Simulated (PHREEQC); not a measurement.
PHREEQC input (ion-association model, phreeqc.dat):

```
SOLUTION 1
  temp 25
  units mmol/kgw
  pH 7 charge
END
USE solution 1
INCREMENTAL_REACTIONS true
KINETICS 1
  Quartz
    -formula SiO2
    -m0 0.019
    -parms 0.48 1
  -steps 10000 5800 9300 14700 23300 36900 58000 93000 147000 233000 369000 580000 930000 1.47e+06 2.33e+06 3.69e+06
  -cvode true
EQUILIBRIUM_PHASES 1
  O2(g) -0.68 10
SELECTED_OUTPUT 1
  -reset false
  -pH true
  -pe true
  -ionic_strength true
  -water true
  -kinetic_reactants Quartz
  -totals Si
  -molalities H+ H4SiO4 OH- O2 H3SiO4- H2SiO4-2
  -saturation_indices Quartz Chalcedony
PRINT
  -reset false
END
```

Selected output (columns that matter, 16 of 16 rows; time (s) added in front):

```
time (s)	pH	mu	Si	m_H4SiO4	si_Quartz	si_Chalcedony	dk_Quartz
10000	6.9974	1.0064e-07	1.8532e-12	1.8505e-12	-7.7523	-8.1814	-1.8532e-12
15800	6.9974	1.0064e-07	2.9281e-12	2.9238e-12	-7.5536	-7.9827	-1.0749e-12
25100	6.9974	1.0064e-07	4.6516e-12	4.6448e-12	-7.3526	-7.7817	-1.7235e-12
39800	6.9974	1.0064e-07	7.3759e-12	7.3651e-12	-7.1524	-7.5815	-2.7243e-12
63100	6.9974	1.0064e-07	1.1694e-11	1.1677e-11	-6.9523	-7.3813	-4.318e-12
100000	6.9974	1.0064e-07	1.8532e-11	1.8505e-11	-6.7523	-7.1814	-6.8384e-12
158000	6.9974	1.0064e-07	2.9281e-11	2.9238e-11	-6.5536	-6.9827	-1.0749e-11
251000	6.9974	1.0064e-07	4.6516e-11	4.6448e-11	-6.3526	-6.7817	-1.7235e-11
398000	6.9974	1.0064e-07	7.3759e-11	7.3651e-11	-6.1524	-6.5815	-2.7243e-11
631000	6.9974	1.0064e-07	1.1694e-10	1.1677e-10	-5.9523	-6.3813	-4.318e-11
1e+06	6.9974	1.0064e-07	1.8532e-10	1.8505e-10	-5.7523	-6.1814	-6.8384e-11
1.58e+06	6.9974	1.0064e-07	2.9281e-10	2.9238e-10	-5.5536	-5.9827	-1.0749e-10
2.51e+06	6.9974	1.0064e-07	4.6516e-10	4.6448e-10	-5.3526	-5.7817	-1.7235e-10
3.98e+06	6.9974	1.0064e-07	7.3758e-10	7.365e-10	-5.1524	-5.5815	-2.7242e-10
6.31e+06	6.9974	1.0064e-07	1.1694e-09	1.1677e-09	-4.9523	-5.3813	-4.318e-10
1e+07	6.9974	1.0064e-07	1.8532e-09	1.8505e-09	-4.7523	-5.1814	-6.8383e-10
```
